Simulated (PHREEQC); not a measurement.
PHREEQC input (ion-association model, phreeqc.dat):

```
SOLUTION 1
  temp 20
  units mol/kgw
  pH 7 charge
  N(5) 0.0038
  Cu(2) 0.0019
  S(6) 0.00077
  Cl 0.14
  K 0.14
END
```

Output:

```
Initial solution 1.

-----------------------------Solution composition------------------------------

	Elements           Molality       Moles

	Cl                1.400e-01   1.400e-01
	Cu(2)             1.900e-03   1.900e-03
	K                 1.400e-01   1.400e-01
	N(5)              3.800e-03   3.800e-03
	S(6)              7.700e-04   7.700e-04

----------------------------Description of solution----------------------------

                                       pH  =   2.911      Charge balance
                                       pe  =   4.000
    Specific Conductance (µS/cm,  20°C)  = 15840
                        Density (g/cm³)  =   1.00513
                               Volume (L)  =   1.00571
                        Activity of water  =   0.995
                 Ionic strength (mol/kgw)  =   1.472e-01
                       Mass of water (kg)  =   1.000e+00
                 Total alkalinity (eq/kg)  =  -1.540e-03
                       Temperature (°C)  =  20.00
                  Electrical balance (eq)  =   5.241e-13
 Percent error, 100*(Cat-|An|)/(Cat+|An|)  =   0.00
                               Iterations  =   9
                                  Total H  = 1.110140e+02
                                  Total O  = 5.552070e+01

----------------------------Distribution of species----------------------------

                                               Log       Log       Log    mole V
   Species          Molality    Activity  Molality  Activity     Gamma  cm³/mol

   H+              1.514e-03   1.228e-03    -2.820    -2.911    -0.091      0.00
   OH-             7.567e-12   5.549e-12   -11.121   -11.256    -0.135     -3.85
   H2O             5.551e+01   9.951e-01     1.744    -0.002     0.000     18.05
Cl            1.400e-01
   Cl-             1.398e-01   1.035e-01    -0.854    -0.985    -0.131     18.22
   CuCl+           1.787e-04   1.327e-04    -3.748    -3.877    -0.129      2.41
   CuCl2           6.747e-06   6.980e-06    -5.171    -5.156     0.015     24.79
   CuCl3-          3.152e-09   2.342e-09    -8.501    -8.630    -0.129     (0)
   CuCl4-2         3.234e-12   1.079e-12   -11.490   -11.967    -0.477     (0)
Cu(2)         1.900e-03
   Cu+2            1.693e-03   6.113e-04    -2.771    -3.214    -0.442    -25.84
   CuCl+           1.787e-04   1.327e-04    -3.748    -3.877    -0.129      2.41
   CuSO4           2.157e-05   2.231e-05    -4.666    -4.651     0.015     12.42
   CuCl2           6.747e-06   6.980e-06    -5.171    -5.156     0.015     24.79
   CuOH+           6.670e-09   4.955e-09    -8.176    -8.305    -0.129     (0)
   CuCl3-          3.152e-09   2.342e-09    -8.501    -8.630    -0.129     (0)
   Cu2(OH)2+2      1.921e-11   6.485e-12   -10.717   -11.188    -0.472     (0)
   Cu(OH)2         8.112e-12   8.391e-12   -11.091   -11.076     0.015     (0)
   CuCl4-2         3.234e-12   1.079e-12   -11.490   -11.967    -0.477     (0)
   Cu(OH)3-        5.377e-22   4.099e-22   -21.269   -21.387    -0.118     (0)
   Cu(OH)4-2       1.963e-31   6.629e-32   -30.707   -31.179    -0.472     (0)
H(0)          2.170e-17
   H2              1.085e-17   1.122e-17   -16.965   -16.950     0.015     28.61
K             1.400e-01
   K+              1.398e-01   1.031e-01    -0.854    -0.987    -0.133      9.12
   KSO4-           1.601e-04   1.227e-04    -3.796    -3.911    -0.116     34.28
N(5)          3.800e-03
   NO3-            3.800e-03   2.747e-03    -2.420    -2.561    -0.141     29.32
O(0)          0.000e+00
   O2              0.000e+00   0.000e+00   -60.140   -60.126     0.015     29.98
S(6)          7.700e-04
   SO4-2           5.623e-04   1.851e-04    -3.250    -3.732    -0.482     15.07
   KSO4-           1.601e-04   1.227e-04    -3.796    -3.911    -0.116     34.28
   HSO4-           2.605e-05   1.986e-05    -4.584    -4.702    -0.118     40.21
   CuSO4           2.157e-05   2.231e-05    -4.666    -4.651     0.015     12.42

------------------------------Saturation indices-------------------------------

  Phase               SI** log IAP   log K(293 K,   1 atm)

  H2(g)           -13.86    -16.95   -3.09  H2
  H2O(g)           -1.64     -0.00    1.63  H2O
  O2(g)           -57.27    -60.13   -2.85  O2
  Sylvite          -2.85     -1.97    0.87  KCl

**For a gas, SI = log10(fugacity). Fugacity = pressure * phi / 1 atm.
  For ideal gases, phi = 1.
```

No solid was allowed to form. Species that the database lacks are ignored. Rows of some solids may be left out of the saturation table. The pe isn't typed and stays at its default of 4, so the indices of metals, sulfur and redox gases mean little.
